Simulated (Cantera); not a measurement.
Standard-state values (1 bar) from the NASA 1993 polynomials, evaluated with Cantera. Values are per mole of reaction as written; species without (g) are pure solids or liquids, kept so even where they would boil at 1 bar.

2 NH₃(g) + 4 HgO → N₂O(g) + 3 H₂O(g) + 4 Hg(g)

```tsv
T (K)	ΔH° (kJ)	ΔS° (J/K)	ΔG° (kJ)	log10 K
648	38.9	782.7	-468.3	37.74
673	37.1	780.0	-487.8	37.86
698	?	?	?	?
723	33.4	774.6	-526.6	38.05
748	31.5	772.0	-546.0	38.13
773	29.5	769.4	-565.2	38.20
798	?	?	?	?
823	25.5	764.4	-603.6	38.31
```

Q: Complete the blanks.

A: 
- 698, ΔH° (kJ): 35.3
- 698, ΔS° (J/K): 777.3
- 698, ΔG° (kJ): -507.3
- 698, log10 K: 37.96
- 798, ΔH° (kJ): 27.5
- 798, ΔS° (J/K): 766.9
- 798, ΔG° (kJ): -584.5
- 798, log10 K: 38.26
